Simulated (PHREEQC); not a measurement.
PHREEQC input (ion-association model, phreeqc.dat):

```
SOLUTION_MASTER_SPECIES
  Tma  Tma+  0  Tma  74.145  # tetramethylammonium, taken as a free cation
SOLUTION_SPECIES
  Tma+ = Tma+
    -log_k 0
    -gamma 4.0 0
SOLUTION 1
  temp 25
  units mmol/kgw
  pH 7 charge
  N(-3) 47
  C(4) 0.042
  Cl 1.1
  Tma 1.1
END
```

Output (species under 1e-12 mol/kgw left out):

```
Initial solution 1.

-----------------------------Solution composition------------------------------

	Elements           Molality       Moles

	C(4)              4.200e-05   4.200e-05
	Cl                1.100e-03   1.100e-03
	N(-3)             4.700e-02   4.700e-02
	Tma               1.100e-03   1.100e-03

----------------------------Description of solution----------------------------

                                       pH  =  10.934      Charge balance
                                       pe  =   4.000
    Specific Conductance (µS/cm,  25°C)  = 331
                        Density (g/cm³)  =   0.99683
                               Volume (L)  =   1.00412
                        Activity of water  =   0.999
                 Ionic strength (mol/kgw)  =   2.126e-03
                       Mass of water (kg)  =   1.000e+00
                 Total alkalinity (eq/kg)  =   4.700e-02
                       Total CO2 (mol/kg)  =   4.200e-05
                       Temperature (°C)  =  25.00
                  Electrical balance (eq)  =   5.440e-13
 Percent error, 100*(Cat-|An|)/(Cat+|An|)  =   0.00
                               Iterations  =   8
                                  Total H  = 1.111553e+02
                                  Total O  = 5.550726e+01

----------------------------Distribution of species----------------------------

                                               Log       Log       Log    mole V
   Species          Molality    Activity  Molality  Activity     Gamma  cm³/mol

   OH-             9.143e-04   8.685e-04    -3.039    -3.061    -0.022     -4.09
   H+              1.221e-11   1.164e-11   -10.913   -10.934    -0.021      0.00
   H2O             5.551e+01   9.991e-01     1.744    -0.000     0.000     18.07
C(4)          4.200e-05
   CO3-2           3.461e-05   2.833e-05    -4.461    -4.548    -0.087     -5.22
   HCO3-           7.394e-06   7.033e-06    -5.131    -5.153    -0.022     24.70
   CO2             1.842e-10   1.843e-10    -9.735    -9.734     0.000     34.43
Cl            1.100e-03
   Cl-             1.100e-03   1.045e-03    -2.959    -2.981    -0.022     18.09
N(-3)         4.700e-02
   NH3             4.601e-02   4.603e-02    -1.337    -1.337     0.000     24.42
   NH4+            9.909e-04   9.406e-04    -3.004    -3.027    -0.023     17.98
Tma           1.100e-03
   Tma+            1.100e-03   1.045e-03    -2.959    -2.981    -0.022     (0)

------------------------------Saturation indices-------------------------------

  Phase               SI** log IAP   log K(298 K,   1 atm)

  CO2(g)           -8.27     -9.73   -1.47  CO2
  H2(g)           -29.92    -33.02   -3.10  H2
  H2O(g)           -1.50     -0.00    1.50  H2O
  NH3(g)           -3.13     -1.34    1.80  NH3
  O2(g)           -23.45    -26.35   -2.89  O2

**For a gas, SI = log10(fugacity). Fugacity = pressure * phi / 1 atm.
  For ideal gases, phi = 1.
```

This is a speciation only: nothing precipitates in the calculation. (CH3)4N+ isn't in the database: it is added as a free cation with an ion size of 4 Å. Rows of some solids may be left out of the saturation table. The pe isn't typed and stays at its default of 4, so the indices of metals, sulfur and redox gases mean little. The printed conductance leaves out ions that have no diffusion coefficient in the database.
